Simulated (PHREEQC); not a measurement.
Part of a PHREEQC output (ion-association model, wateq4f.dat) (species under 1e-09 mol/kgw left out):

```
Initial solution 1.

-----------------------------Solution composition------------------------------

	Elements           Molality       Moles

	As(5)             9.000e-02   9.000e-02
	Cl                2.220e-02   2.220e-02
	Fe(3)             7.400e-03   7.400e-03
	Na                1.660e-03   1.660e-03
	S(6)              8.300e-04   8.300e-04

----------------------------Description of solution----------------------------

                                       pH  =   1.714      Charge balance
                                       pe  =   4.000
                        Activity of water  =   0.998
                 Ionic strength (mol/kgw)  =   5.963e-02
                       Mass of water (kg)  =   1.000e+00
                 Total alkalinity (eq/kg)  =  -1.048e-01
                       Temperature (°C)  =  25.00
                  Electrical balance (eq)  =  -6.731e-13
 Percent error, 100*(Cat-|An|)/(Cat+|An|)  =  -0.00
                               Iterations  =  18
                                  Total H  = 1.112844e+02
                                  Total O  = 5.587051e+01

----------------------------Distribution of species----------------------------

                                               Log       Log       Log    mole V
   Species          Molality    Activity  Molality  Activity     Gamma  cm³/mol

   H+              2.284e-02   1.934e-02    -1.641    -1.714    -0.072      0.00
   H2O             5.551e+01   9.976e-01     1.744    -0.001     0.000     18.07
As(5)         9.000e-02
   H3AsO4          6.797e-02   6.891e-02    -1.168    -1.162     0.006     (0)
   H2AsO4-         2.203e-02   1.786e-02    -1.657    -1.748    -0.091     (0)
   HAsO4-2         1.477e-07   6.391e-08    -6.831    -7.194    -0.364     (0)
Cl            2.220e-02
   Cl-             2.093e-02   1.677e-02    -1.679    -1.776    -0.096     (0)
   FeCl+2          1.175e-03   5.181e-04    -2.930    -3.286    -0.356     (0)
   FeCl2+          4.784e-05   3.880e-05    -4.320    -4.411    -0.091     (0)
   FeCl3           6.416e-08   6.504e-08    -7.193    -7.187     0.006     (0)
Fe(3)         7.400e-03
   Fe+3            4.581e-03   1.023e-03    -2.339    -2.990    -0.651     (0)
   FeCl+2          1.175e-03   5.181e-04    -2.930    -3.286    -0.356     (0)
   FeOH+2          7.729e-04   3.409e-04    -3.112    -3.467    -0.356     (0)
   FeSO4+          5.787e-04   4.716e-04    -3.238    -3.326    -0.089     (0)
   Fe2(OH)2+4      8.928e-05   3.127e-06    -4.049    -5.505    -1.456     (0)
   FeHSO4+2        5.645e-05   2.442e-05    -4.248    -4.612    -0.364     (0)
   FeCl2+          4.784e-05   3.880e-05    -4.320    -4.411    -0.091     (0)
   Fe(OH)2+        7.113e-06   5.823e-06    -5.148    -5.235    -0.087     (0)
   Fe3(OH)4+5      7.156e-07   3.804e-09    -6.145    -8.420    -2.274     (0)
   Fe(SO4)2-       5.348e-07   4.337e-07    -6.272    -6.363    -0.091     (0)
   FeCl3           6.416e-08   6.504e-08    -7.193    -7.187     0.006     (0)
Na            1.660e-03
   Na+             1.660e-03   1.350e-03    -2.780    -2.870    -0.090     (0)
   NaSO4-          3.473e-07   2.843e-07    -6.459    -6.546    -0.087     (0)
S(6)          8.300e-04
   FeSO4+          5.787e-04   4.716e-04    -3.238    -3.326    -0.089     (0)
   HSO4-           9.756e-05   7.902e-05    -4.011    -4.102    -0.092     (0)
   SO4-2           9.584e-05   4.203e-05    -4.018    -4.376    -0.358     (0)
   FeHSO4+2        5.645e-05   2.442e-05    -4.248    -4.612    -0.364     (0)
   Fe(SO4)2-       5.348e-07   4.337e-07    -6.272    -6.363    -0.091     (0)
   NaSO4-          3.473e-07   2.843e-07    -6.459    -6.546    -0.087     (0)

------------------------------Saturation indices-------------------------------

  Phase               SI** log IAP   log K(298 K,   1 atm)

  As2O5(cr)       -10.55     -2.32    8.23  As2O5
  Fe(OH)2.7Cl.3     4.14      1.10   -3.04  Fe(OH)2.7Cl0.3
  Fe(OH)3(a)       -2.74      2.15    4.89  Fe(OH)3
  Goethite          3.15      2.15   -1.00  FeOOH
  H2(g)           -11.43    -14.58   -3.15  H2
  H2O(g)           -1.51     -0.00    1.51  H2O
  Halite           -6.23     -4.65    1.58  NaCl
  Hematite          8.31      4.30   -4.01  Fe2O3
  Jarosite-Na      -5.04    -10.32   -5.28  NaFe3(SO4)2(OH)6
  JarositeH        -3.77     -9.16   -5.39  (H3O)Fe3(SO4)2(OH)6
  Maghemite        -2.09      4.30    6.39  Fe2O3
  Mirabilite       -9.01    -10.13   -1.11  Na2SO4:10H2O
  O2(g)           -60.34    -63.23   -2.89  O2
  Scorodite         0.13    -20.12  -20.25  FeAsO4:2H2O
  Thenardite       -9.94    -10.12   -0.18  Na2SO4

**For a gas, SI = log10(fugacity). Fugacity = pressure * phi / 1 atm.
  For ideal gases, phi = 1.
```

### Question
What share of the S does its main species hold, and what mean charge does dissolved S carry?

### Answer
FeSO4+ holds 70 % of the S; over all its species the charge per S is 0.48.

Precipitation was switched off in this run. Examples of supersaturated solids here: Scorodite, Hematite (slow to form). Others may be too. Complexes and solids missing from the database can't appear. The database's scorodite may be far more soluble than the real mineral, and it has no iron arsenate complexes; the constant wasn't checked at its source. Rows of some solids may be left out of the saturation table. The pe isn't typed and stays at its default of 4, so the indices of metals, sulfur and redox gases mean little.
